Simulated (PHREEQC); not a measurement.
PHREEQC input (ion-association model, wateq4f.dat):

```
SOLUTION_SPECIES
  PO4-3 + 3H+ = H3PO4  # constants of phreeqc.dat
    -log_k 21.721
    -delta_h -10.1 kJ
SOLUTION 1
  temp 55
  units mol/kgw
  pH 7 charge
  P 0.13
  S(6) 0.00027
  Na 0.00054
  Cl 0.085
  K 0.085
END
```

Output (species under 1e-10 mol/kgw left out):

```
Initial solution 1.

-----------------------------Solution composition------------------------------

	Elements           Molality       Moles

	Cl                8.500e-02   8.500e-02
	K                 8.500e-02   8.500e-02
	Na                5.400e-04   5.400e-04
	P                 1.300e-01   1.300e-01
	S(6)              2.700e-04   2.700e-04

----------------------------Description of solution----------------------------

                                       pH  =   1.636      Charge balance
                                       pe  =   4.000
                        Activity of water  =   0.994
                 Ionic strength (mol/kgw)  =   1.141e-01
                       Mass of water (kg)  =   1.000e+00
                 Total alkalinity (eq/kg)  =  -1.300e-01
                       Temperature (°C)  =  55.00
                  Electrical balance (eq)  =  -2.369e-12
 Percent error, 100*(Cat-|An|)/(Cat+|An|)  =  -0.00
                               Iterations  =  12
                                  Total H  = 1.114024e+02
                                  Total O  = 5.602730e+01

----------------------------Distribution of species----------------------------

                                               Log       Log       Log    mole V
   Species          Molality    Activity  Molality  Activity     Gamma  cm³/mol

   H+              2.850e-02   2.313e-02    -1.545    -1.636    -0.091      0.00
   H2O             5.551e+01   9.944e-01     1.744    -0.002     0.000     18.28
Cl            8.500e-02
   Cl-             8.500e-02   6.314e-02    -1.071    -1.200    -0.129     (0)
K             8.500e-02
   K+              8.498e-02   6.312e-02    -1.071    -1.200    -0.129     (0)
   KSO4-           2.496e-05   1.922e-05    -4.603    -4.716    -0.113     (0)
   KHPO4-          1.103e-08   8.495e-09    -7.957    -8.071    -0.113     (0)
Na            5.400e-04
   Na+             5.399e-04   4.122e-04    -3.268    -3.385    -0.117     (0)
   NaSO4-          8.591e-08   6.616e-08    -7.066    -7.179    -0.113     (0)
P             1.300e-01
   H3PO4           1.013e-01   1.040e-01    -0.994    -0.983     0.011     (0)
   H2PO4-          2.866e-02   2.207e-02    -1.543    -1.656    -0.113     (0)
   HPO4-2          2.022e-07   6.902e-08    -6.694    -7.161    -0.467     (0)
   KHPO4-          1.103e-08   8.495e-09    -7.957    -8.071    -0.113     (0)
S(6)          2.700e-04
   HSO4-           1.652e-04   1.250e-04    -3.782    -3.903    -0.121     (0)
   SO4-2           7.976e-05   2.694e-05    -4.098    -4.570    -0.471     (0)
   KSO4-           2.496e-05   1.922e-05    -4.603    -4.716    -0.113     (0)
   NaSO4-          8.591e-08   6.616e-08    -7.066    -7.179    -0.113     (0)

------------------------------Saturation indices-------------------------------

  Phase               SI** log IAP   log K(328 K,   1 atm)

  H2(g)           -11.27    -14.54   -3.27  H2
  H2O(g)           -0.81     -0.00    0.80  H2O
  Halite           -6.23     -4.58    1.64  NaCl
  Mirabilite      -11.52    -11.36    0.16  Na2SO4:10H2O
  O2(g)           -51.46    -54.51   -3.05  O2
  Thenardite      -11.12    -11.34   -0.22  Na2SO4

**For a gas, SI = log10(fugacity). Fugacity = pressure * phi / 1 atm.
  For ideal gases, phi = 1.
```

No solid was allowed to form. H3PO4, which wateq4f.dat lacks, is added to it with the constant of phreeqc.dat. Away from 25 °C the constants follow the database's enthalpies or fits; those with neither stay at their 25 °C values. Rows of some solids may be left out of the saturation table. The pe isn't typed and stays at its default of 4, so the indices of metals, sulfur and redox gases mean little. Solids whose constants lack an enthalpy keep their 25 °C log K in the table.
